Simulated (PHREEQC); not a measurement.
Part of a PHREEQC output (ion-association model, wateq4f.dat) (species under 1e-09 mol/kgw left out):

```
Initial solution 1.

-----------------------------Solution composition------------------------------

	Elements           Molality       Moles

	C(4)              5.200e-03   5.200e-03
	N(-3)             1.040e-02   1.040e-02

----------------------------Description of solution----------------------------

                                       pH  =   9.203      Charge balance
                                       pe  =   4.000
                        Activity of water  =   1.000
                 Ionic strength (mol/kgw)  =   6.115e-03
                       Mass of water (kg)  =   1.000e+00
                 Total alkalinity (eq/kg)  =   1.040e-02
                       Total CO2 (mol/kg)  =   5.200e-03
                       Temperature (°C)  =  25.00
                  Electrical balance (eq)  =   1.282e-11
 Percent error, 100*(Cat-|An|)/(Cat+|An|)  =   0.00
                               Iterations  =   5
                                  Total H  = 1.110541e+02
                                  Total O  = 5.552183e+01

----------------------------Distribution of species----------------------------

                                               Log       Log       Log    mole V
   Species          Molality    Activity  Molality  Activity     Gamma  cm³/mol

   OH-             1.737e-05   1.596e-05    -4.760    -4.797    -0.037     (0)
   H2O             5.551e+01   9.997e-01     1.744    -0.000     0.000     18.07
C(4)          5.200e-03
   HCO3-           4.742e-03   4.375e-03    -2.324    -2.359    -0.035     (0)
   CO3-2           4.518e-04   3.272e-04    -3.345    -3.485    -0.140     (0)
   CO2             6.160e-06   6.169e-06    -5.210    -5.210     0.001     (0)
N(-3)         1.040e-02
   NH4+            5.663e-03   5.212e-03    -2.247    -2.283    -0.036     (0)
   NH3             4.737e-03   4.737e-03    -2.324    -2.324     0.000     (0)

------------------------------Saturation indices-------------------------------

  Phase               SI** log IAP   log K(298 K,   1 atm)

  CO2(g)           -3.74     -5.21   -1.47  CO2
  H2(g)           -26.41    -29.56   -3.15  H2
  H2O(g)           -1.51     -0.00    1.51  H2O
  NH3(g)           -4.09     -2.32    1.77  NH3
  O2(g)           -30.38    -33.27   -2.89  O2

**For a gas, SI = log10(fugacity). Fugacity = pressure * phi / 1 atm.
  For ideal gases, phi = 1.
```

Question: What share of the C does its main species hold, and what mean charge does dissolved C carry?

Answer: HCO3- holds 91 % of the C; over all its species the charge per C is -1.09.

Precipitation was switched off in this run. Species that the database lacks are ignored. Rows of some solids may be left out of the saturation table. The pe isn't typed and stays at its default of 4, so the indices of metals, sulfur and redox gases mean little.
